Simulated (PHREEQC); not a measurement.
PHREEQC input (ion-association model, phreeqc.dat):

```
SOLUTION 1
  temp 25
  units mol/kgw
  pH 7 charge
  S(6) 0.13096
  Zn 0.13012
  Cl 0.00079
  Na 0.00055
END
```

Output (species under 1e-08 mol/kgw left out):

```
Initial solution 1.

-----------------------------Solution composition------------------------------

	Elements           Molality       Moles

	Cl                7.900e-04   7.900e-04
	Na                5.500e-04   5.500e-04
	S(6)              1.310e-01   1.310e-01
	Zn                1.301e-01   1.301e-01

----------------------------Description of solution----------------------------

                                       pH  =   3.180      Charge balance
                                       pe  =   4.000
    Specific Conductance (µS/cm,  25°C)  = 8874
                        Density (g/cm³)  =   1.01798
                               Volume (L)  =   1.00309
                        Activity of water  =   0.997
                 Ionic strength (mol/kgw)  =   2.592e-01
                       Mass of water (kg)  =   1.000e+00
                 Total alkalinity (eq/kg)  =  -1.920e-03
                       Temperature (°C)  =  25.00
                  Electrical balance (eq)  =   6.311e-14
 Percent error, 100*(Cat-|An|)/(Cat+|An|)  =   0.00
                               Iterations  =  16
                                  Total H  = 1.110144e+02
                                  Total O  = 5.603006e+01

----------------------------Distribution of species----------------------------

                                               Log       Log       Log    mole V
   Species          Molality    Activity  Molality  Activity     Gamma  cm³/mol

   H+              8.382e-04   6.602e-04    -3.077    -3.180    -0.104      0.00
   H2O             5.551e+01   9.969e-01     1.744    -0.001     0.000     18.07
Cl            7.900e-04
   Cl-             7.545e-04   5.254e-04    -3.122    -3.280    -0.157     18.51
   ZnCl+           3.548e-05   2.480e-05    -4.450    -4.606    -0.156    -14.56
   ZnCl2           1.285e-08   1.364e-08    -7.891    -7.865     0.026    102.03
Na            5.500e-04
   Na+             5.175e-04   3.809e-04    -3.286    -3.419    -0.133     -0.86
   NaSO4-          3.248e-05   2.372e-05    -4.488    -4.625    -0.136     18.15
S(6)          1.310e-01
   ZnSO4           4.812e-02   5.108e-02    -1.318    -1.292     0.026     21.71
   SO4-2           4.680e-02   1.242e-02    -1.330    -1.906    -0.576     16.31
   Zn(SO4)2-2      1.746e-02   5.158e-03    -1.758    -2.288    -0.530     -9.41
   HSO4-           1.082e-03   7.975e-04    -2.966    -3.098    -0.132     40.71
   NaSO4-          3.248e-05   2.372e-05    -4.488    -4.625    -0.136     18.15
Zn            1.301e-01
   Zn+2            6.450e-02   1.754e-02    -1.190    -1.756    -0.566    -24.41
   ZnSO4           4.812e-02   5.108e-02    -1.318    -1.292     0.026     21.71
   Zn(SO4)2-2      1.746e-02   5.158e-03    -1.758    -2.288    -0.530     -9.41
   ZnCl+           3.548e-05   2.480e-05    -4.450    -4.606    -0.156    -14.56
   ZnOH+           3.938e-08   2.903e-08    -7.405    -7.537    -0.132     (0)
   ZnCl2           1.285e-08   1.364e-08    -7.891    -7.865     0.026    102.03

------------------------------Saturation indices-------------------------------

  Phase               SI** log IAP   log K(298 K,   1 atm)

  H2(g)           -14.41    -17.51   -3.10  H2
  H2O(g)           -1.50     -0.00    1.50  H2O
  Halite           -8.27     -6.70    1.57  NaCl
  O2(g)           -54.47    -57.36   -2.89  O2
  Zn(OH)2(e)       -6.90      4.60   11.50  Zn(OH)2

**For a gas, SI = log10(fugacity). Fugacity = pressure * phi / 1 atm.
  For ideal gases, phi = 1.
```

Precipitation was switched off in this run. Rows of some solids may be left out of the saturation table. The pe isn't typed and stays at its default of 4, so the indices of metals, sulfur and redox gases mean little. The printed conductance leaves out ions that have no diffusion coefficient in the database.
